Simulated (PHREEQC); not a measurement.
PHREEQC input (ion-association model, phreeqc.dat):

```
SOLUTION 1
  temp 20
  units mol/kgw
  pH 7 charge
  F 0.23
  S(6) 0.0003
  Na 0.0006
  Si 0.00047
  K 0.00094
END
```

Output:

```
Initial solution 1.

-----------------------------Solution composition------------------------------

	Elements           Molality       Moles

	F                 2.300e-01   2.300e-01
	K                 9.400e-04   9.400e-04
	Na                6.000e-04   6.000e-04
	S(6)              3.000e-04   3.000e-04
	Si                4.700e-04   4.700e-04

----------------------------Description of solution----------------------------

                                       pH  =   1.792      Charge balance
                                       pe  =   4.000
    Specific Conductance (µS/cm,  20°C)  = 5697
                        Density (g/cm³)  =   1.00023
                               Volume (L)  =   1.00446
                        Activity of water  =   0.996
                 Ionic strength (mol/kgw)  =   2.032e-02
                       Mass of water (kg)  =   1.000e+00
                 Total alkalinity (eq/kg)  =  -2.291e-01
                       Temperature (°C)  =  20.00
                  Electrical balance (eq)  =  -3.635e-13
 Percent error, 100*(Cat-|An|)/(Cat+|An|)  =  -0.00
                               Iterations  =  12
                                  Total H  = 1.112396e+02
                                  Total O  = 5.550742e+01

----------------------------Distribution of species----------------------------

                                               Log       Log       Log    mole V
   Species          Molality    Activity  Molality  Activity     Gamma  cm³/mol

   H+              1.815e-02   1.615e-02    -1.741    -1.792    -0.051      0.00
   OH-             4.868e-13   4.221e-13   -12.313   -12.375    -0.062     -4.21
   H2O             5.551e+01   9.959e-01     1.744    -0.002     0.000     18.05
F             2.300e-01
   HF              2.011e-01   2.020e-01    -0.697    -0.695     0.002     12.26
   F-              1.052e-02   9.117e-03    -1.978    -2.040    -0.062     -1.29
   HF2-            7.782e-03   6.778e-03    -2.109    -2.169    -0.060     21.91
   SiF6-2          4.700e-04   2.744e-04    -3.328    -3.562    -0.234     42.63
   NaF             2.722e-06   2.735e-06    -5.565    -5.563     0.002      7.06
H(0)          3.868e-15
   H2              1.934e-15   1.943e-15   -14.714   -14.712     0.002     28.61
K             9.400e-04
   K+              9.395e-04   8.151e-04    -3.027    -3.089    -0.062      8.93
   KSO4-           5.366e-07   4.700e-07    -6.270    -6.328    -0.058     34.06
Na            6.000e-04
   Na+             5.970e-04   5.213e-04    -3.224    -3.283    -0.059     -1.60
   NaF             2.722e-06   2.735e-06    -5.565    -5.563     0.002      7.06
   NaSO4-          2.590e-07   2.269e-07    -6.587    -6.644    -0.058     14.82
   NaOH            2.190e-26   2.200e-26   -25.660   -25.657     0.002     (0)
O(0)          0.000e+00
   O2              0.000e+00   0.000e+00   -64.604   -64.602     0.002     29.98
S(6)          3.000e-04
   SO4-2           1.539e-04   8.967e-05    -3.813    -4.047    -0.235     14.20
   HSO4-           1.453e-04   1.266e-04    -3.838    -3.898    -0.060     40.01
   KSO4-           5.366e-07   4.700e-07    -6.270    -6.328    -0.058     34.06
   NaSO4-          2.590e-07   2.269e-07    -6.587    -6.644    -0.058     14.82
Si            4.700e-04
   SiF6-2          4.700e-04   2.744e-04    -3.328    -3.562    -0.234     42.63
   H4SiO4          2.843e-15   2.856e-15   -14.546   -14.544     0.002     52.53
   H3SiO4-         2.506e-23   2.179e-23   -22.601   -22.662    -0.061     27.93
   H2SiO4-2        1.115e-34   6.560e-35   -33.953   -34.183    -0.230     (0)

------------------------------Saturation indices-------------------------------

  Phase               SI** log IAP   log K(293 K,   1 atm)

  Chalcedony      -10.93    -14.54   -3.61  SiO2
  H2(g)           -11.62    -14.71   -3.09  H2
  H2O(g)           -1.64     -0.00    1.63  H2O
  O2(g)           -61.75    -64.60   -2.85  O2
  Quartz          -10.49    -14.54   -4.06  SiO2
  SiO2(a)         -11.79    -14.54   -2.75  SiO2

**For a gas, SI = log10(fugacity). Fugacity = pressure * phi / 1 atm.
  For ideal gases, phi = 1.
```

No solid was allowed to form. SiF6-2 is the database's only silicon fluoride. Rows of some solids may be left out of the saturation table. The pe isn't typed and stays at its default of 4, so the indices of metals, sulfur and redox gases mean little. The printed conductance leaves out ions that have no diffusion coefficient in the database.
